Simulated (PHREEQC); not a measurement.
Consider water at 20 °C with 0.17 mol/kgw CuSO4, 0.7 mol/kgw H2SO4 and 0.031 mol/kgw FeCl3. Closed to the air; pH follows from the charge balance.

The numbers come from PHREEQC with the ion-association model, phreeqc.dat.

Question: Give the saturation index SI = log(IAP/K) of Goethite (FeOOH), Hematite (Fe2O3), before anything precipitates. Which could form?

Answer: Goethite -2.63; Hematite -3.27. All of them are undersaturated. (pH 0.30.)

Caution: at this ionic strength the ion-association model is outside its range; a Pitzer model would be the better tool where its parameters exist.
